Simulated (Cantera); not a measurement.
Input: 1 mol TiO2, 5.8 mol CH4, 13 mol N2, held at 2248.15 K and 133 Pa.

These are equilibrium values from Cantera (NASA tables, ideal gas, pure condensed phases), not measurements of a reactor. Candidate condensed phases: C, C6H6, C7H8, C8H18, H2O, Ti, TiC, TiN, TiO, TiO2, Ti2O3, Ti3O5, Ti4O7; 139 gas species. TiC: taken at fixed stoichiometry. Equilibrium is a limit: real reactors are often held back by kinetics, nucleation or transport.

Base state: N2 0.452, H2 0.343, H 0.118, CO 0.0707, HCN 0.0138, HNC 0.00117, C2H2 (acetylene) 0.00114, CN 0.000185 (mole fractions); condensed: C(graphite) + TiC(s).

Task: What changes in the equilibrium state with this change: temperature from 2248.15 K to 1825 K?

Result: 
| species | before | after |
|---|---|---|
| N2 | 0.452 | 0.485 |
| H2 | 0.343 | 0.429 |
| CO | 0.0707 | 0.0749 |
| H | 0.118 | 0.00790 |
| HCN | 0.0138 | 0.00316 |
| Ti | 4.07e-5 | 1.39e-8 |
| C2H | 1.54e-5 | 1.65e-8 |
| CN | 0.000185 | 8.79e-7 |
| C2H2 (acetylene) | 0.00114 | 9.21e-5 |
| HNC | 0.00117 | 0.000127 |
| C(graphite), mol | 2.31 | 2.71 |
| TiC(s), mol | 0.999 | 1.00 |

Task: What changes in the equilibrium state with this change: TiO2 replaced by PbO?

Result: 
```json
[
 {"species": "N2", "before": "0.452", "after": "0.452"},
 {"species": "H2", "before": "0.343", "after": "0.343"},
 {"species": "H", "before": "0.118", "after": "0.118"},
 {"species": "Pb", "before": "0", "after": "0.0354"},
 {"species": "CO", "before": "0.0707", "after": "0.0354"},
 {"species": "Ti", "before": "4.07e-5", "after": "0"},
 {"species": "HCN", "before": "0.0138", "after": "0.0138"},
 {"species": "C2H2 (acetylene)", "before": "0.00114", "after": "0.00114"},
 {"species": "HNC", "before": "0.00117", "after": "0.00117"},
 {"species": "CN", "before": "0.000185", "after": "0.000185"},
 {"species": "C2H", "before": "1.54e-5", "after": "1.54e-5"},
 {"species": "C(graphite), mol", "before": "2.31", "after": "4.30"},
 {"species": "TiC(s), mol", "before": "0.999", "after": "0"}
]
```
Further candidate phases: Pb, PbO, PbO2, Pb3O4.
